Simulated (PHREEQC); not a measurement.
Consider water at 25 °C with 0.049 mol NaH2PO4, 0.0067 mol H2SO4 and 5.2e-05 mol ZnSO4 per kg of water. Closed to the air; pH follows from the charge balance.

Computed with PHREEQC (ion-association model, wateq4f.dat).

Question: Give the saturation index SI = log(IAP/K) of Goslarite (ZnSO4:7H2O), Mirabilite (Na2SO4:10H2O), before anything precipitates. Which could form?

Answer: Goslarite -5.38; Mirabilite -4.31. All of them are undersaturated. (pH 2.66.)

H3PO4, which wateq4f.dat lacks, is added to it with the constant of phreeqc.dat. The database has no phosphate complexes of Zn.

A positive SI says that a solid can form, not how fast.
